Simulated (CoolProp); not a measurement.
A single-stage vapour-compression cycle with the fluid: evaporating at 220.15 K (dew point), condensing at 266.15 K (bubble point), superheat 5 K, subcooling 2 K, compressor efficiency 0.75, no pressure losses. The same conditions are run with several fluids, on thermodynamics alone (safety and materials aside).

The numbers come from the reference Helmholtz-energy equation of state of each fluid (1-butene: Lemmon 2005; CHF3 (R23): Penoncello 2003; R125: Lemmon 2005; CH2F2 (R32): Tillner-Roth 1997; ethane: Bücker 2006; fluoroethane (R161): Wu 2012) in CoolProp.

| fluid | cooling COP | pressure ratio | discharge temperature (K) | refrigerating effect (kJ/kg) | volumetric capacity (kJ/m³) |
|---|---|---|---|---|---|
| 1-butene | 3.10 | 9.48 | … | 348 | 109 |
| CHF3 (R23) | … | 4.86 | … | … | … |
| R125 | 2.89 | 6.75 | 289.3 | 119 | 625 |
| CH2F2 (R32) | 2.91 | 6.83 | 360.4 | 316 | 860 |
| ethane | 2.72 | 4.06 | 310.0 | 316 | 2780 |
| fluoroethane (R161) | 3.03 | 7.32 | 329.7 | 358 | 441 |

**Question.** What belongs in the gaps?

**Answer.** 
- 1-butene, discharge temperature (K): 307.5
- CHF3 (R23), cooling COP: 2.68
- CHF3 (R23), discharge temperature (K): 319.9
- CHF3 (R23), refrigerating effect (kJ/kg): 154
- CHF3 (R23), volumetric capacity (kJ/m³): 2700
